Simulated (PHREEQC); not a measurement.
Predominance of Fe at 40 °C: total Fe 8e-05 mol/kgw, in an inert sodium salt; pH is set by adding NaOH or an inert acid, and the ionic strength runs from 0.010 to 0.46 mol/kgw over the map. No CO2 enters from the air. The second axis is pe, inside the stability field of water, with full redox equilibrium. Only these solids could form: Goethite, Magnetite.  Each point names the form that holds most of the Fe.

The numbers come from PHREEQC with the ion-association model, wateq4f.dat.

Which form predominates at each of these points? (1) pH 9, pe -5.5 (Eh -0.34 V); (2) pH 9, pe 6.5 (Eh 0.40 V); (3) pH 5, pe 8 (Eh 0.50 V); (4) pH 2, pe 3.5 (Eh 0.22 V).

(1) Magnetite (solid); (2) Goethite (solid); (3) Goethite (solid); (4) Fe+2.

Phases and species missing from the database can't appear, and slow reactions may keep a real system off this map. At this temperature some constants are extrapolated from 25 °C, and those without enthalpy data are left unchanged. Solid Fe(OH)2 and iron metal are not in the database.
